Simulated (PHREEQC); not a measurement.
0.022 g of hydrous ferric oxide (600 m²/g; 0.2 weak and 0.005 strong sites per Fe, Dzombak-Morel constants, diffuse double layer) in 1 kg of water with 0.3 mol/kgw of an inert sodium salt and 5.1e-05 mmol/kgw NaAsO2, at 25 °C; the pH is set by adding NaOH or the inert anion's acid. The system is closed to oxygen. CO2 from the air is kept out. No solid was allowed to form.

Base run: PHREEQC, ion-association model, wateq4f.dat. Each further column changes one thing. The table gives As sorbed (%).

```tsv
pH	base	background salt from 0.3 to 0.03 mol/kgw	oxide from 0.022 to 0.11 g/kgw	6.5e-06 mol/kgw CaCl2 added
4	44.3	___	79.9	44.3
5.12	80.7	88.0	___	80.7
5.88	87.8	89.9	97.3	87.8
7	90.7	90.6	___	90.7
8.12	90.3	89.8	97.9	90.3
8.88	85.2	___	96.6	85.0
10	42.2	49.6	78.5	37.8
```

Task: What belongs in the gaps?

Result: 
- 4, background salt from 0.3 to 0.03 mol/kgw: 77.3
- 5.12, oxide from 0.022 to 0.11 g/kgw: 95.4
- 7, oxide from 0.022 to 0.11 g/kgw: 98.0
- 8.88, background salt from 0.3 to 0.03 mol/kgw: 85.7
